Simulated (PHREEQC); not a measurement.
# Phosphoric acid bath: speciation

Dissolve 0.026 mol KH2PO4 and 0.0095 mol HCl per kg of water at 20 °C. Closed to the air; pH follows from the charge balance.

The numbers come from PHREEQC with the ion-association model, phreeqc.dat.

Each row changes one thing in this solution. This is a speciation only: nothing precipitates in the calculation.

```
case                                   pH  ionic strength (mol/kgw)  H2PO4- (mol/kgw)  H3PO4 (mol/kgw)  HPO4-2 (mol/kgw)  KHPO4- (mol/kgw)  SI of Sylvite (KCl)
-----------------------------------  ----  ------------------------  ----------------  ---------------  ----------------  ----------------  -------------------
as made                              2.56                    0.0291            0.0196          0.00637           6.90e-7           1.86e-8                -4.62
KH2PO4 from 0.026 to 0.0234 mol/kgw  2.53                    0.0268            0.0173          0.00611           5.51e-7           1.36e-8                -4.67
KH2PO4 from 0.026 to 0.0052 mol/kgw  2.19                    0.0124           0.00288          0.00232           3.71e-8          2.41e-10                -5.28
HCl from 0.0095 to 0.0142 mol/kgw    2.35                    0.0312            0.0170          0.00903           3.67e-7           9.69e-9                -4.45
0.004 mol/kgw NaHCO3 added           2.83                    0.0317            0.0222          0.00382           1.48e-6           3.90e-8                -4.63
temperature from 20 to 90 °C         2.76                    0.0280            0.0185          0.00748           1.51e-6           3.75e-8                -4.94
```

Species that the database lacks are ignored. Constants without temperature data keep their 25 °C values here.
